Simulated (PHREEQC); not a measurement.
Synthetic water in mg/kgw, 47 °C, pH 6.39, pe 0.9:

```csv
constituent,mg/kgw
Na,0.0751
K,0.048
Ca,0.053
Mg,0.00497
Cl,0.0951
S(6) as SO4,0.0575
Alkalinity as HCO3,0.221
Sr,0.000164
Ba,0.00593
Fe(2),0.000188
Si as SiO2,0.000206
```

Valence states are taken as typed.

All values are PHREEQC results (ion-association model, phreeqc.dat), not measurements.

### Question
Give the saturation index SI = log(IAP/K) of SiO2(a) (SiO2), Barite (BaSO4), Quartz (SiO2), before anything precipitates. Which could form?

### Answer
SiO2(a) -5.92; Barite -3.94; Quartz -4.79. All of them are undersaturated. (pH 6.39.)

Away from 25 °C the constants follow the database's enthalpies or fits; those with neither stay at their 25 °C values.

A positive SI says that a solid can form, not how fast.
